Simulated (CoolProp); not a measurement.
CHF3 (R23) at 229.95 K and 3.81 MPa is throttled through a valve to 1.67 MPa with no heat exchange. Each further row changes one setting.

The numbers come from the reference Helmholtz-energy equation of state, Penoncello 2003 in CoolProp.

| case | temperature change (K) | final phase | final density (kg/m³) |
|---|---|---|---|
| as stated | +0.2 | liquid | 1290 |
| outlet pressure 0.501 MPa | -5.7 | two-phase, vapour fraction 0.039 | 392 |
| outlet pressure 2.17 MPa | +0.2 | liquid | 1290 |
